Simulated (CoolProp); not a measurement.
A single-stage vapour-compression cycle with the fluid: evaporating at 316.15 K (dew point), condensing at 350.15 K (bubble point), superheat 2 K, subcooling 5 K, compressor efficiency 0.75, no pressure losses. The same conditions are run with several fluids, on thermodynamics alone (safety and materials aside).

The numbers come from the reference Helmholtz-energy equation of state of each fluid (R1234ze(Z): Akasaka 2019; neopentane: Lemmon 2006; the fluoroketone C6F12O (FK-5-1-12): McLinden 2015; cyclopropane: Polt 1992; hexamethyldisiloxane (MM): Thol 2016; ethanol: Schroeder 2014) in CoolProp. The equations of Platzer and Polt are older, rougher fits.

Question: Rank R1234ze(Z), neopentane, the fluoroketone C6F12O (FK-5-1-12), cyclopropane, hexamethyldisiloxane (MM), ethanol by cooling COP, highest first.

Answer: ethanol (6.53), R1234ze(Z) (6.12), hexamethyldisiloxane (MM) (6.04), neopentane (5.91), cyclopropane (5.87), the fluoroketone C6F12O (FK-5-1-12) (5.53)

| fluid | pressure ratio | discharge temperature (K) | refrigerating effect (kJ/kg) | volumetric capacity (kJ/m³) |
|---|---|---|---|---|
| R1234ze(Z) | 2.51 | 356.2 | 156 | 2390 |
| neopentane | 2.35 | 350.1 | 218 | 1930 |
| the fluoroketone C6F12O (FK-5-1-12) | 2.98 | 350.1 | 58.7 | 606 |
| cyclopropane | 2.08 | 365.0 | 304 | 6670 |
| hexamethyldisiloxane (MM) | 3.72 | 350.1 | 166 | 135 |
| ethanol | 4.60 | 397.7 | 824 | 302 |

The compression ends wet for: neopentane; the fluoroketone C6F12O (FK-5-1-12); hexamethyldisiloxane (MM).
